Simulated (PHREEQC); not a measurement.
Part of a PHREEQC output (ion-association model, phreeqc.dat) (species under 1e-09 mol/kgw left out):

```
Initial solution 1.

-----------------------------Solution composition------------------------------

	Elements           Molality       Moles

	N(5)              7.000e-03   7.000e-03
	Pb                3.500e-03   3.500e-03

----------------------------Description of solution----------------------------

                                       pH  =   5.162      Charge balance
                                       pe  =   4.000
    Specific Conductance (µS/cm,  25°C)  = 856
                        Density (g/cm³)  =   0.99805
                               Volume (L)  =   1.00312
                        Activity of water  =   1.000
                 Ionic strength (mol/kgw)  =   1.006e-02
                       Mass of water (kg)  =   1.000e+00
                 Total alkalinity (eq/kg)  =   1.611e-13
                       Temperature (°C)  =  25.00
                  Electrical balance (eq)  =   1.952e-12
 Percent error, 100*(Cat-|An|)/(Cat+|An|)  =   0.00
                               Iterations  =   7
                                  Total H  = 1.110124e+02
                                  Total O  = 5.552722e+01

----------------------------Distribution of species----------------------------

                                               Log       Log       Log    mole V
   Species          Molality    Activity  Molality  Activity     Gamma  cm³/mol

   H+              7.547e-06   6.892e-06    -5.122    -5.162    -0.039      0.00
   OH-             1.632e-09   1.468e-09    -8.787    -8.833    -0.046     -4.03
   H2O             5.551e+01   9.998e-01     1.744    -0.000     0.000     18.07
N(5)          7.000e-03
   NO3-            6.784e-03   6.094e-03    -2.169    -2.215    -0.047     29.55
   PbNO3+          2.164e-04   1.951e-04    -3.665    -3.710    -0.045     (0)
Pb            3.500e-03
   Pb+2            3.275e-03   2.165e-03    -2.485    -2.665    -0.180    -15.33
   PbNO3+          2.164e-04   1.951e-04    -3.665    -3.710    -0.045     (0)
   PbOH+           6.792e-06   6.124e-06    -5.168    -5.213    -0.045     (0)
   Pb2OH+3         7.534e-07   2.968e-07    -6.123    -6.528    -0.405     (0)

------------------------------Saturation indices-------------------------------

  Phase               SI** log IAP   log K(298 K,   1 atm)

  H2(g)           -18.37    -21.47   -3.10  H2
  H2O(g)           -1.50     -0.00    1.50  H2O
  O2(g)           -46.54    -49.43   -2.89  O2
  Pb(OH)2          -0.49      7.66    8.15  Pb(OH)2

**For a gas, SI = log10(fugacity). Fugacity = pressure * phi / 1 atm.
  For ideal gases, phi = 1.
```

Question: What share of the Pb does its main species hold, and what mean charge does dissolved Pb carry?

Answer: Pb+2 holds 94 % of the Pb; over all its species the charge per Pb is 1.94.

Precipitation was switched off in this run. Complexes and solids missing from the database can't appear. Rows of some solids may be left out of the saturation table. The pe isn't typed and stays at its default of 4, so the indices of metals, sulfur and redox gases mean little.
